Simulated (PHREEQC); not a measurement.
PHREEQC input (ion-association model, phreeqc.dat):

```
SOLUTION 1
  temp 25
  units mmol/kgw
  pH 7 charge
  S(6) 11
  Na 22
END
USE solution 1
INCREMENTAL_REACTIONS true
KINETICS 1
  Pyrite
    -m0 0.03
    -parms 1.6 0.67 0.5 -0.11
  -steps 125000 125000 125000 125000 125000 125000 125000 125000 125000 125000 125000 125000 125000 125000 125000 125000
  -cvode true
EQUILIBRIUM_PHASES 1
  O2(g) -0.68 10
SELECTED_OUTPUT 1
  -reset false
  -pH true
  -pe true
  -ionic_strength true
  -water true
  -kinetic_reactants Pyrite
  -totals Fe Na S Fe(2) Fe(3) S(-2) S(6)
  -molalities H+ Na+ Fe+2 SO4-2 OH- O2 HSO4- S-2 HS- H2S
    NaOH NaSO4- FeOH+ Fe(OH)3- FeSO4 FeHSO4+ Fe(HS)2 Fe(HS)3- Fe+3 FeOH+2
    Fe(OH)2+ Fe(OH)3 Fe(OH)4- Fe(OH)2 Fe2(OH)2+4 Fe3(OH)4+5 FeSO4+ FeHSO4+2 Fe(SO4)2-
  -saturation_indices Pyrite Fe(OH)3(a)
PRINT
  -reset false
END
```

Selected output (columns that matter, 16 of 16 rows; time (s) added in front):

```
time (s)	pH	mu	Fe	S	m_H+	m_Na+	m_SO4-2	m_OH-	m_NaSO4-	m_FeOH+2	si_Pyrite	si_Fe(OH)3(a)	k_Pyrite	dk_Pyrite
125000	4.1541	0.032035	4.863e-05	0.011097	8.0468e-05	0.021417	0.010465	1.7171e-10	0.00058256	1.1145e-05	-226.48	0.3715	0.029951	-4.863e-05
250000	3.9316	0.032201	9.1512e-05	0.011183	0.00013434	0.021416	0.010504	1.0291e-10	0.00058391	2.602e-05	-225.67	0.2942	0.029908	-4.2882e-05
375000	3.809	0.03235	0.00013261	0.011265	0.00017819	0.021415	0.010539	7.7627e-11	0.00058512	3.9599e-05	-225.24	0.2309	0.029867	-4.11e-05
500000	3.7243	0.032487	0.00017263	0.011345	0.00021658	0.021414	0.010571	6.39e-11	0.00058624	5.1618e-05	-224.96	0.1763	0.029827	-4.0021e-05
625000	3.6595	0.032615	0.00021187	0.011424	0.00025151	0.021413	0.010601	5.5052e-11	0.00058729	6.2271e-05	-224.74	0.1276	0.029788	-3.9241e-05
750000	3.6068	0.032737	0.00025051	0.011501	0.00028403	0.021412	0.01063	4.8769e-11	0.00058829	7.178e-05	-224.57	0.0835	0.029749	-3.863e-05
875000	3.5622	0.032854	0.00028863	0.011577	0.00031478	0.021411	0.010657	4.4023e-11	0.00058924	8.0328e-05	-224.44	0.0428	0.029711	-3.8124e-05
1e+06	3.5235	0.032967	0.00032632	0.011653	0.00034418	0.02141	0.010684	4.028e-11	0.00059016	8.8064e-05	-224.32	0.0049	0.029674	-3.7692e-05
1.125e+06	3.4892	0.033076	0.00036363	0.011727	0.00037248	0.021409	0.01071	3.7233e-11	0.00059106	9.5108e-05	-224.21	-0.0305	0.029636	-3.7311e-05
1.25e+06	3.4584	0.033182	0.00040061	0.011801	0.0003999	0.021408	0.010735	3.4694e-11	0.00059193	0.00010155	-224.12	-0.064	0.029599	-3.6973e-05
1.375e+06	3.4304	0.033285	0.00043728	0.011875	0.00042658	0.021407	0.010759	3.2536e-11	0.00059277	0.00010748	-224.04	-0.0957	0.029563	-3.6668e-05
1.5e+06	3.4048	0.033386	0.00047367	0.011947	0.00045263	0.021407	0.010783	3.0674e-11	0.0005936	0.00011295	-223.97	-0.1258	0.029526	-3.6389e-05
1.625e+06	3.381	0.033485	0.0005098	0.01202	0.00047813	0.021406	0.010806	2.9048e-11	0.00059441	0.00011802	-223.9	-0.1546	0.02949	-3.6131e-05
1.75e+06	3.3589	0.033582	0.00054569	0.012091	0.00050317	0.021405	0.010829	2.7612e-11	0.00059521	0.00012273	-223.84	-0.1821	0.029454	-3.5891e-05
1.875e+06	3.3382	0.033677	0.00058136	0.012163	0.00052778	0.021404	0.010852	2.6333e-11	0.00059599	0.00012712	-223.78	-0.2085	0.029419	-3.5667e-05
2e+06	3.3188	0.033771	0.00061681	0.012234	0.00055203	0.021403	0.010874	2.5185e-11	0.00059676	0.00013123	-223.73	-0.2339	0.029383	-3.5457e-05
```

Along this series the solution becomes supersaturated in solids that the run did not let form, among them Fe(OH)3(a).
